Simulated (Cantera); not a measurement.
Sublimation and decomposition of ceramics: SiC + H2

Charge: 1 mol SiC, a varied amount of H2, equilibrated at 1300 Pa.

These are equilibrium values from Cantera (NASA tables, ideal gas, pure condensed phases), not measurements of a reactor. Candidate condensed phases: C, C6H6, C7H8, C8H18, Si, SiC; 87 gas species. The numbers say what is thermodynamically allowed, not how fast it happens.

### Question
Map the stable condensed phases over T = 1800, 1875, 1950, 2025, 2100, 2175, 2250, 2325, 2400, 2475, 2550, 2625, 2700 K and n(H2) in mol = 0.051, 0.13, 0.21, 0.29, 0.37, 0.45, 0.53, 0.61, 0.7, 0.78, 0.86, 0.94, 1.

### Answer
```
T in K \ n(H2) in mol
         0.051  0.13  0.21  0.29  0.37  0.45  0.53  0.61   0.7  0.78  0.86  0.94     1
   2700      A     B     B     B     B     B     B     B     B     B     B     B     B
   2625      A     A     A     A     A     A     A     A     A     A     A     B     B
   2550      A     A     A     A     A     A     A     A     A     A     A     A     A
   2475      A     A     A     A     A     A     A     A     A     A     A     A     A
   2400      A     A     A     A     A     A     A     A     A     A     A     A     A
   2325      A     A     A     A     A     A     A     A     A     A     A     A     A
   2250      C     C     C     C     C     C     C     C     C     C     C     C     C
   2175      C     C     C     C     C     C     C     C     C     C     C     C     C
   2100      C     C     C     C     C     C     C     C     C     C     C     C     C
   2025      C     C     C     C     C     C     C     C     C     C     C     C     C
   1950      C     C     C     C     C     C     C     C     C     C     C     C     C
   1875      C     C     C     C     C     C     C     C     C     C     C     C     C
   1800      C     C     C     C     C     C     C     C     C     C     C     C     C
```
A: C + SiC; B: C; C: SiC.
